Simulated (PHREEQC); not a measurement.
PHREEQC input (ion-association model, wateq4f.dat):

```
SOLUTION 1
  temp 25
  units mol/kgw
  pH 7 charge
  Cl 0.0466
  Ca 0.0018
  Ba 0.016
  Li 0.011
SOLUTION 2
  temp 25
  units mol/kgw
  pH 7 charge
  S(6) 0.003
  Cl 0.17
  Na 0.17
END
SELECTED_OUTPUT 1
  -reset false
  -pH true
  -pe true
  -ionic_strength true
  -water true
  -totals Ba Ca Cl Li Na S S(-2) S(6)
  -molalities H+ Ba+2 Ca+2 Cl- Li+ Na+ SO4-2 CaSO4 NaSO4- CaOH+
    HSO4- H2S HS- S-2 O2 LiSO4- BaOH+ OH- CaHSO4+ BaSO4
  -equilibrium_phases Gypsum Barite Portlandite Halite Mirabilite
PRINT
  -reset false
MIX 1
  1 1
  2 0
EQUILIBRIUM_PHASES 1
  Gypsum 0 0
  Barite 0 0
  Portlandite 0 0
  Halite 0 0
  Mirabilite 0 0
  O2(g) -0.68 10
END
# ... the last block is repeated for the other 10 points of share of solution B
```

Selected output (columns that matter, 11 of 11 rows; share of solution B added in front):

```
share of solution B	pH	mu	Ba	Ca	Cl	Li	Na	S	m_H+	m_Ba+2	m_Ca+2	m_Cl-	m_Li+	Barite
0	6.9793	0.0644	0.016	0.0018	0.0466	0.011	0	0	1.2435e-07	0.016	0.0018	0.0466	0.011	0
0.1	3.2989	0.07466	0.0141	0.00162	0.05894	0.0099	0.017	1.037e-07	0.0006	0.0141	0.00162	0.05894	0.0099	0.0002999
0.2	3.0007	0.08492	0.0122	0.00144	0.07128	0.0088	0.034	1.1887e-07	0.0012	0.0122	0.00144	0.07128	0.0088	0.00059988
0.3	2.827	0.09518	0.0103	0.00126	0.08362	0.0077	0.051	1.3984e-07	0.0018	0.0103	0.00126	0.08362	0.0077	0.00089986
0.4	2.7043	0.10544	0.0084002	0.00108	0.09596	0.0066	0.068	1.7055e-07	0.0024	0.0084001	0.00108	0.09596	0.0066	0.0011998
0.5	2.6094	0.1157	0.0065002	0.0009	0.1083	0.0055	0.085	2.1951e-07	0.003	0.0065002	0.0009	0.1083	0.0055	0.0014998
0.6	2.532	0.12596	0.0046003	0.00072	0.12064	0.0044	0.102	3.0935e-07	0.0036	0.0046003	0.00072	0.12064	0.0044	0.0017997
0.7	2.4668	0.13622	0.0027005	0.00054	0.13298	0.0033	0.119	5.2628e-07	0.0041999	0.0027005	0.00054	0.13298	0.0033	0.0020995
0.8	2.4104	0.14649	0.00080177	0.00036	0.14532	0.0022	0.136	1.7728e-06	0.0047998	0.00080172	0.00035999	0.14532	0.0022	0.0023982
0.9	2.3722	0.16049	1.4098e-06	0.00018	0.15766	0.0011	0.153	0.0011014	0.0052639	1.3581e-06	0.00017705	0.15766	0.0010988	0.0015986
1	2.3458	0.17717	0	0	0.17	0	0.17	0.003	0.0056214	0	0	0.17	0	0
```
